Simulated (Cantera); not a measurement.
**Premixed flame**

A freely propagating, adiabatic, planar premixed flame of C2H6 : O2 : N2 = 1 : 3.54 : 14 (molar parts), equivalence ratio 0.99, unburnt at 548 K and 0.320 bar; mixture-averaged transport, grid criteria slope 0.08 and curve 0.16, no radiation.

Computed with Cantera and GRI-Mech 3.0 (53 species, 325 reactions). Burning velocities carry a grid error of a few per cent, more on coarse grids.

```
z (mm)  T (K)  u (m/s)   x C2H6    x O2   x CH2CO    x C2H4     x CH3      x H2
------  -----  -------  -------  ------  --------  --------  --------  --------
-2.63     548     1.29   0.0539   0.191     <1e-8   1.32e-7     <1e-8  0.000878
-1.75     549     1.30   0.0538   0.190   4.61e-8   2.95e-6   2.24e-8   0.00275
-1.31     554     1.31   0.0536   0.189   4.02e-7   2.09e-5   1.42e-7   0.00512
-0.875    594     1.42   0.0526   0.185   6.37e-6  0.000236   3.14e-6   0.00996
-0.438    925     2.26   0.0403   0.156  0.000167   0.00272  0.000502    0.0187
-0.219   1325     3.31   0.0189   0.117  0.000575   0.00493   0.00328    0.0234
0        1709     4.35  0.00155  0.0713  0.000715   0.00261   0.00283    0.0237
0.219    1860     4.75  8.88e-6  0.0438  0.000167  0.000181  0.000215    0.0182
0.438    1893     4.82    <1e-8  0.0330   1.15e-5   4.04e-6   8.94e-6    0.0148
0.875    1922     4.87    <1e-8  0.0269   3.38e-8     <1e-8   2.80e-8    0.0142
1.75     1959     4.94    <1e-8  0.0242     <1e-8     <1e-8     <1e-8    0.0143
3.50     2008     5.04    <1e-8  0.0225     <1e-8     <1e-8     <1e-8    0.0135
7.00     2073     5.18    <1e-8  0.0205     <1e-8     <1e-8     <1e-8    0.0120
```
x: mole fraction of selected species; z is measured from the peak of heat release.

The laminar burning velocity is 129 cm/s and the thermal thickness is 0.875 mm. The peak x(CH2CO) comes out as 0.000793 and the peak x(C2H4) comes out as 0.00503. The peak x(CH3) is 0.00431 and the peak x(H2) is 0.0245.
